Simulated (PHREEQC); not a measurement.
Part of a PHREEQC output (ion-association model, wateq4f.dat) (species under 1e-09 mol/kgw left out):

```
Initial solution 1.

-----------------------------Solution composition------------------------------

	Elements           Molality       Moles

	As(5)             1.600e-02   1.600e-02
	Cl                5.100e-01   5.100e-01
	Fe(3)             1.700e-01   1.700e-01

----------------------------Description of solution----------------------------

                                       pH  =   1.803      Charge balance
                                       pe  =   4.000
                        Activity of water  =   0.990
                 Ionic strength (mol/kgw)  =   5.959e-01
                       Mass of water (kg)  =   1.000e+00
                 Total alkalinity (eq/kg)  =  -3.560e-01
                       Temperature (°C)  =  25.00
                  Electrical balance (eq)  =  -2.108e-10
 Percent error, 100*(Cat-|An|)/(Cat+|An|)  =  -0.00
                               Iterations  =  11
                                  Total H  = 1.110914e+02
                                  Total O  = 5.558569e+01

----------------------------Distribution of species----------------------------

                                               Log       Log       Log    mole V
   Species          Molality    Activity  Molality  Activity     Gamma  cm³/mol

   H+              2.076e-02   1.575e-02    -1.683    -1.803    -0.120      0.00
   H2O             5.551e+01   9.904e-01     1.744    -0.004     0.000     18.07
As(5)         1.600e-02
   H3AsO4          1.071e-02   1.229e-02    -1.970    -1.911     0.060     (0)
   H2AsO4-         5.287e-03   3.910e-03    -2.277    -2.408    -0.131     (0)
   HAsO4-2         5.742e-08   1.718e-08    -7.241    -7.765    -0.524     (0)
Cl            5.100e-01
   Cl-             3.613e-01   2.282e-01    -0.442    -0.642    -0.200     (0)
   FeCl+2          9.473e-02   1.915e-02    -1.024    -1.718    -0.694     (0)
   FeCl2+          2.639e-02   1.951e-02    -1.579    -1.710    -0.131     (0)
   FeCl3           3.882e-04   4.453e-04    -3.411    -3.351     0.060     (0)
Fe(3)         1.700e-01
   FeCl+2          9.473e-02   1.915e-02    -1.024    -1.718    -0.694     (0)
   Fe+3            3.337e-02   2.779e-03    -1.477    -2.556    -1.080     (0)
   FeCl2+          2.639e-02   1.951e-02    -1.579    -1.710    -0.131     (0)
   FeOH+2          5.582e-03   1.128e-03    -2.253    -2.948    -0.694     (0)
   Fe2(OH)2+4      4.276e-03   3.426e-05    -2.369    -4.465    -2.096     (0)
   FeCl3           3.882e-04   4.453e-04    -3.411    -3.351     0.060     (0)
   Fe3(OH)4+5      3.171e-04   1.682e-07    -3.499    -6.774    -3.275     (0)
   Fe(OH)2+        3.445e-05   2.349e-05    -4.463    -4.629    -0.166     (0)

------------------------------Saturation indices-------------------------------

  Phase               SI** log IAP   log K(298 K,   1 atm)

  As2O5(cr)       -12.04     -3.81    8.23  As2O5
  Fe(OH)2.7Cl.3     5.15      2.11   -3.04  Fe(OH)2.7Cl0.3
  Fe(OH)3(a)       -2.05      2.84    4.89  Fe(OH)3
  Goethite          3.84      2.84   -1.00  FeOOH
  H2(g)           -11.61    -14.76   -3.15  H2
  H2O(g)           -1.51     -0.00    1.51  H2O
  Hematite          9.70      5.69   -4.01  Fe2O3
  Maghemite        -0.69      5.69    6.39  Fe2O3
  O2(g)           -59.99    -62.88   -2.89  O2
  Scorodite         0.07    -20.18  -20.25  FeAsO4:2H2O

**For a gas, SI = log10(fugacity). Fugacity = pressure * phi / 1 atm.
  For ideal gases, phi = 1.
```

Task: What share of the Cl does its main species hold, and what mean charge does dissolved Cl carry?

Result: Cl- holds 71 % of the Cl; over all its species the charge per Cl is -0.29.

No solid was allowed to form. Examples of supersaturated solids here: Scorodite, Hematite (slow to form). Others may be too. Complexes and solids missing from the database can't appear. The database's scorodite may be far more soluble than the real mineral, and it has no iron arsenate complexes; the constant wasn't checked at its source. Rows of some solids may be left out of the saturation table. The pe isn't typed and stays at its default of 4, so the indices of metals, sulfur and redox gases mean little.
